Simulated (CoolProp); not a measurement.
The fluid at 316.81 K and 0.0225 MPa is throttled through a valve to 0.00866 MPa with no heat exchange. The same conditions are run with several fluids, on thermodynamics alone (safety and materials aside).

Model: reference Helmholtz-energy equation of state of each fluid (diethyl ether: Thol 2014; c-C4F8 (RC318): Platzer 1990; n-pentane: Thol 2019; CHF3 (R23): Penoncello 2003; R141b: Lemmon 2006), in CoolProp. The equations of Platzer and Polt are older, rougher fits.

| fluid | temperature change (K) | final density (kg/m³) |
|---|---|---|
| diethyl ether | -0.4 | 0.245 |
| c-C4F8 (RC318) | -0.2 | 0.659 |
| n-pentane | -0.4 | 0.238 |
| CHF3 (R23) | -0.1 | 0.230 |
| R141b | -0.5 | 0.386 |
